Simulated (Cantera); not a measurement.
Charge: 1 mol Si, a varied amount of CO2, 4.9 mol H2, held at 100 Torr.

Cantera equilibrium calculation (NASA polynomials, part measured and part estimated; ideal gas, pure solids and liquids). Candidate condensed phases: C, C6H6, C7H8, C8H18, H2O, Si, SiC, SiO2; 123 gas species. Mutual solubility and eutectic melting of coexisting phases are not modelled. The tables hold silica as quartz up to 1696 K and as liquid above; real silica turns to tridymite and cristobalite and melts near 1996 K. Rates play no part.

Stable condensed phases, one row left out:

```
T in K \ n(CO2) in mol
         0.014  0.02 0.029 0.041 0.058 0.082  0.12  0.17  0.23  0.33  0.47  0.67
   1950      A     A     A     A     A     A     A     A     A     A     B     B
   1750      A     A     A     A     A     A     A     A     A     A     B     C
   1650      A     A     A     A     A     A     A     D     D     D     C     C
   1550      A     A     D     D     D     D     D     D     D     D     D     C
   1450      D     D     D     D     D     D     D     D     D     D     D     C
   1350      D     D     D     D     D     D     D     D     D     D     D     E
   1250      D     D     D     D     D     D     D     D     D     D     D     E
   1150      D     D     D     D     D     D     D     D     D     D     D     E
   1050      D     D     D     D     D     D     D     D     D     D     D     E
    950      D     D     D     D     D     D     D     D     D     D     D     E
```

A: Si + SiC; B: SiC; C: SiC + SiO2; D: Si + SiC + SiO2; E: C + SiC + SiO2.

Task: Give the row for 1850 K.

Result: 0.014: Si + SiC; 0.02: Si + SiC; 0.029: Si + SiC; 0.041: Si + SiC; 0.058: Si + SiC; 0.082: Si + SiC; 0.12: Si + SiC; 0.17: Si + SiC; 0.23: Si + SiC; 0.33: Si + SiC; 0.47: SiC; 0.67: SiC.
